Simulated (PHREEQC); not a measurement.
# Metal-bearing waste water: speciation

Solution (20 °C): 0.019 mol/kgw Al2(SO4)3, 4.3e-05 mol/kgw CaCl2, 0.0042 mol/kgw H2SO4 and 0.071 mol/kgw NaCl. Closed to the air; pH follows from the charge balance.

Model: ion-association model, phreeqc.dat, run in PHREEQC.

Each row changes one thing in this solution. Precipitation was switched off in this run.

```tsv
case	pH	ionic strength (mol/kgw)	SO4-2 (mol/kgw)	HSO4- (mol/kgw)	NaSO4- (mol/kgw)	Ca+2 (mol/kgw)	SI of Gypsum (CaSO4:2H2O)	SI of Halite (NaCl)
as made	2.37	0.163	0.0200	0.00311	0.00212	3.13e-5	-2.59	-4.13
Al2(SO4)3 from 0.019 to 0.0095 mol/kgw	2.31	0.129	0.0127	0.00242	0.00147	3.37e-5	-2.69	-4.11
temperature from 20 to 30 °C	2.40	0.160	0.0192	0.00345	0.00215	3.12e-5	-2.61	-4.14
0.025 mol/kgw Sr(NO3)2 added	2.35	0.233	0.0186	0.00273	0.00175	3.38e-5	-2.69	-4.15
NaCl from 0.071 to 0.71 mol/kgw	2.32	0.840	0.0215	0.00198	0.0133	3.79e-5	-2.91	-2.22
Al2(SO4)3 replaced by Fe2(SO4)3 at the same molality	2.32	0.149	0.0193	0.00347	0.00212	3.11e-5	-2.58	-4.13
```

The ionic strength passes 0.7 mol/kgw, the rough limit of the ion-association models, in NaCl from 0.071 to 0.71 mol/kgw. Species that the database lacks are ignored. Some of these states are supersaturated (in Celestite, Hematite (slow to form), Goethite (slow to form), for instance).
